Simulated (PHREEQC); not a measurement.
# Nickel, zinc or cadmium bath

Consider water at 25 °C with 0.0036 mol/kgw ZnCl2 and 0.048 mol/kgw NiCl2. Closed to the air; pH follows from the charge balance.

Model: ion-association model, wateq4f.dat, run in PHREEQC.

Problem. Give the saturation index SI = log(IAP/K) of Zn(OH)2-e (Zn(OH)2), Zn(OH)2-a (Zn(OH)2), Zincite(c) (ZnO), Ni(OH)2 (Ni(OH)2), before anything precipitates. Which could form?

Solution. Zn(OH)2-e -3.19; Zn(OH)2-a -4.14; Zincite(c) -2.83; Ni(OH)2 -1.39. All of them are undersaturated. (pH 5.62.)
